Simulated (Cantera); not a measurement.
Input (Python, Cantera) and output of one run.

```python
import numpy as np
import cantera as ct

gas_names = """
    H2O2 VO2 H
""".split()
cond_names = """
    VO(s) VO(L)
""".split()


# ... load() reads the species with a 1 bar reference pressure and builds the phases ...
species = {s.name: s for s in load("nasa_gas.yaml", gas_names) + load("nasa_condensed.yaml", cond_names)}
# Each term lists the table entries of one substance; the one whose range holds T is used.
reactions = {
    '2 VO + H2O2(g) = 2 VO2(g) + 2 H(g)':
        [(-2, ['VO(s)', 'VO(L)']), (-1, ['H2O2']), (2, ['VO2']), (2, ['H'])],
}


def pick(names, T):
    return next(species[n] for n in names if species[n].thermo.min_temp <= T <= species[n].thermo.max_temp)


results = []
for label, terms in reactions.items():
    print(label)
    print("     T/K   dH/kJ  dS/(J/K)   dG/kJ   log10 K")
    for T in [773, 873, 973, 1073, 1173, 1273, 1373]:
        used = [(nu, pick(names, T)) for nu, names in terms]
        dH = sum(nu * s.thermo.h(T) for nu, s in used) / 1e6
        dS = sum(nu * s.thermo.s(T) for nu, s in used) / 1e3
        dG = dH - T * dS / 1e3
        logK = -dG * 1e6 / (ct.gas_constant * T * np.log(10))
        results.append((label, T, dH, dS, dG, logK, [s.name for _, s in used]))
        print(f"{T:8g} {dH:8.1f} {dS:8.1f} {dG:8.1f} {logK:8.2f}")
```

Result:

```
2 VO + H2O2(g) = 2 VO2(g) + 2 H(g)
     T/K   dH/kJ  dS/(J/K)   dG/kJ   log10 K
     773    964.6    436.4    627.2   -42.38
     873    962.3    433.6    583.7   -34.93
     973    959.5    430.7    540.5   -29.02
    1073    956.4    427.6    497.6   -24.22
    1173    952.9    424.4    455.0   -20.26
    1273    948.9    421.2    412.7   -16.93
    1373    944.5    417.9    370.7   -14.10
```

Source: NASA polynomial tables (part measured, part estimated), evaluated in Cantera. VO: taken at fixed stoichiometry. Condensed species are held in their standard states even where they would react or evaporate.
